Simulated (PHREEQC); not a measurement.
A solution holds 1.6 mmol/kgw Na3PO4, 150 mmol/kgw NaCl, 120 mmol/kgw NaHCO3 and 5.9 mmol/kgw NaF, at 25 °C. Closed to the air; pH follows from the charge balance.

Computed with PHREEQC (ion-association model, phreeqc.dat).

Q: The ionic strength comes out as 0.273 mol/kgw. What activity coefficients do HCO3-, OH-, HPO4-2, NaCO3-, Na+ get?

A: HCO3- 0.73, OH- 0.68, HPO4-2 0.27, NaCO3- 0.74, Na+ 0.73.

No solid was allowed to form.
